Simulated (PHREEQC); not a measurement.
## Sulfide liquor: speciation

Make-up at 25 °C: 0.091 mol NH4HS, 0.0029 mol NaOH and 0.025 mol MnCl2 per kg of water. Closed to the air; pH follows from the charge balance.

Computed with PHREEQC (ion-association model, wateq4f.dat).

**Question.** Give the saturation index SI = log(IAP/K) of Pyrochroite (Mn(OH)2), Halite (NaCl), MnS(Green) (MnS), before anything precipitates. Which could form?

**Answer.** Pyrochroite -0.85; Halite -5.69; MnS(Green) +1.14. Supersaturated: MnS(Green). (pH 8.22.)

A positive SI says that a solid can form, not how fast.
